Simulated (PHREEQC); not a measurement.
Predominance of As at 10 °C: total As 0.002 mol/kgw, Cl 0.019, in an inert sodium salt; pH is set by adding NaOH or an inert acid, and the ionic strength runs from 0.16 to 0.29 mol/kgw over the map. No CO2 enters from the air. The second axis is pe, inside the stability field of water, with full redox equilibrium. Only these solids could form: Arsenolite, As_native.  Each point names the form that holds most of the As.

Equilibrium calculation in PHREEQC: ion-association model, wateq4f.dat.

Question: Which form predominates at each of these points? (1) pH 7, pe -5 (Eh -0.28 V); (2) pH 13, pe -8 (Eh -0.45 V); (3) pH 5, pe 15 (Eh 0.84 V); (4) pH 9, pe 7 (Eh 0.39 V); (5) pH 13, pe -6 (Eh -0.34 V); (6) pH 1, pe 11 (Eh 0.62 V); (7) pH 4, pe 10 (Eh 0.56 V).

Answer: (1) As_native (solid); (2) AsO4-3; (3) H2AsO4-; (4) HAsO4-2; (5) AsO4-3; (6) H3AsO4 (aq); (7) H2AsO4-.

Phases and species missing from the database can't appear, and slow reactions may keep a real system off this map. At this temperature some constants are extrapolated from 25 °C, and those without enthalpy data are left unchanged. Bromine and chlorine redox is not in the database.
